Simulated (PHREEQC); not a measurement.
Part of a PHREEQC output (ion-association model, wateq4f.dat) (species under 1e-09 mol/kgw left out):

```
Initial solution 1.

-----------------------------Solution composition------------------------------

	Elements           Molality       Moles

	Al                9.400e-02   9.400e-02
	Na                2.200e-01   2.200e-01
	S(6)              2.690e-01   2.690e-01

----------------------------Description of solution----------------------------

                                       pH  =   1.994      Charge balance
                                       pe  =   4.000
                        Activity of water  =   0.992
                 Ionic strength (mol/kgw)  =   4.036e-01
                       Mass of water (kg)  =   1.000e+00
                 Total alkalinity (eq/kg)  =  -3.600e-02
                       Temperature (°C)  =   5.00
                  Electrical balance (eq)  =  -8.942e-12
 Percent error, 100*(Cat-|An|)/(Cat+|An|)  =  -0.00
                               Iterations  =  10
                                  Total H  = 1.110484e+02
                                  Total O  = 5.658222e+01

----------------------------Distribution of species----------------------------

                                               Log       Log       Log    mole V
   Species          Molality    Activity  Molality  Activity     Gamma  cm³/mol

   H+              1.306e-02   1.015e-02    -1.884    -1.994    -0.110      0.00
   H2O             5.551e+01   9.923e-01     1.744    -0.003     0.000     18.02
Al            9.400e-02
   AlSO4+          5.229e-02   3.595e-02    -1.282    -1.444    -0.163     (0)
   Al(SO4)2-       3.545e-02   2.438e-02    -1.450    -1.613    -0.163     (0)
   Al+3            6.163e-03   6.337e-04    -2.210    -3.198    -0.988     (0)
   AlHSO4+2        9.696e-05   2.870e-05    -4.013    -4.542    -0.529     (0)
   AlOH+2          6.202e-07   1.581e-07    -6.207    -6.801    -0.593     (0)
Na            2.200e-01
   Na+             1.990e-01   1.437e-01    -0.701    -0.843    -0.142     (0)
   NaSO4-          2.095e-02   1.489e-02    -1.679    -1.827    -0.148     (0)
S(6)          2.690e-01
   SO4-2           1.019e-01   2.369e-02    -0.992    -1.625    -0.634     (0)
   AlSO4+          5.229e-02   3.595e-02    -1.282    -1.444    -0.163     (0)
   Al(SO4)2-       3.545e-02   2.438e-02    -1.450    -1.613    -0.163     (0)
   HSO4-           2.284e-02   1.570e-02    -1.641    -1.804    -0.163     (0)
   NaSO4-          2.095e-02   1.489e-02    -1.679    -1.827    -0.148     (0)
   AlHSO4+2        9.696e-05   2.870e-05    -4.013    -4.542    -0.529     (0)

------------------------------Saturation indices-------------------------------

  Phase               SI** log IAP   log K(278 K,   1 atm)

  Al(OH)3(a)       -9.42      2.77   12.20  Al(OH)3
  Basaluminite    -17.21      5.49   22.70  Al4(OH)10SO4
  Boehmite         -7.29      2.78   10.07  AlOOH
  Diaspore         -5.40      2.78    8.18  AlOOH
  Gibbsite         -6.54      2.77    9.31  Al(OH)3
  H2(g)           -11.99    -15.04   -3.06  H2
  H2O(g)           -2.07     -0.00    2.06  H2O
  Jurbanite         0.40     -2.83   -3.23  AlOHSO4
  Mirabilite       -1.23     -3.34   -2.11  Na2SO4:10H2O
  O2(g)           -66.50    -69.22   -2.71  O2
  Thenardite       -3.16     -3.31   -0.15  Na2SO4

**For a gas, SI = log10(fugacity). Fugacity = pressure * phi / 1 atm.
  For ideal gases, phi = 1.
```

Question: What share of the Na does its main species hold, and what mean charge does dissolved Na carry?

Answer: Na+ holds 90 % of the Na; over all its species the charge per Na is 0.81.

No solid was allowed to form. Complexes and solids missing from the database can't appear. Away from 25 °C the constants follow the database's enthalpies or fits; those with neither stay at their 25 °C values. Rows of some solids may be left out of the saturation table. The pe isn't typed and stays at its default of 4, so the indices of metals, sulfur and redox gases mean little. Solids whose constants lack an enthalpy keep their 25 °C log K in the table.
